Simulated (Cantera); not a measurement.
A perfectly stirred reactor is fed with C₂H₆ : O₂ : N₂ = 1 : 6.14 : 23.1 (molar parts), at 4.93 atm; it is adiabatic with a 448 K inlet, and is followed from long to short residence time, starting on the burning branch (τ in s: 0.32, 0.11, 0.035, 0.011, 0.0038, 0.0012, 0.00041, 0.00013, 4.4e-05, 1.5e-05).

Computed with Cantera and GRI-Mech 3.0 (53 species, 325 reactions).

One state of this run: T (K) = 1741; x C₂H₆ = 8.54e-6; x O₂ = 0.0863; x CH₄ = 7.51e-7; x CH₃ = 2.54e-6; x C₂H = 5.47e-9. x: mole fraction; the columns are a selection and need not sum to one.

### Question
Which value of τ (s) does it belong to?
(A) 0.011
(B) 1.5e-5
(C) 0.00041
(D) 0.0038

### Answer
D, 0.0038
